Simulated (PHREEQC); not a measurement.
Predominance of As at 40 °C: total As 0.003 mol/kgw, Br 0.0074, P 0.00047, in an inert sodium salt; pH is set by adding NaOH or an inert acid, and the ionic strength runs from 0.043 to 0.51 mol/kgw over the map. No CO2 enters from the air. The second axis is pe, inside the stability field of water, with full redox equilibrium. Only these solids could form: Arsenolite, As_native.  Each point names the form that holds most of the As.

All values are PHREEQC results (ion-association model, wateq4f.dat), not measurements.

**Question.** Which form predominates at each of these points? (1) pH 3, pe 4 (Eh 0.25 V); (2) pH 13, pe 5 (Eh 0.31 V); (3) pH 1, pe 4 (Eh 0.25 V); (4) pH 9, pe 8 (Eh 0.50 V); (5) pH 1, pe 0 (Eh 0.00 V); (6) pH 5, pe 8 (Eh 0.50 V); (7) pH 1, pe 11 (Eh 0.68 V).

**Answer.** (1) H3AsO3 (aq); (2) AsO4-3; (3) H3AsO3 (aq); (4) HAsO4-2; (5) As_native (solid); (6) H2AsO4-; (7) H3AsO4 (aq).

Phases and species missing from the database can't appear, and slow reactions may keep a real system off this map. H3PO4, which wateq4f.dat lacks, is added to it with the constant of phreeqc.dat. Constants without temperature data keep their 25 °C values here. Bromine and chlorine redox is not in the database.
